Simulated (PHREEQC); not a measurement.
A solution holds 0.0053 mol NaI, 0.0017 mol KHF2 and 7.3e-05 mol Na2SO4 per kg of water, at 20 °C. Closed to the air; pH follows from the charge balance.

Computed with PHREEQC (ion-association model, wateq4f.dat).

Task: The ionic strength comes out as 0.00769 mol/kgw. What activity coefficients do I-, F-, NaSO4-, SO4-2, K+ get?

Result: I- 0.91, F- 0.91, NaSO4- 0.92, SO4-2 0.70, K+ 0.91.

Precipitation was switched off in this run. Complexes and solids missing from the database can't appear.
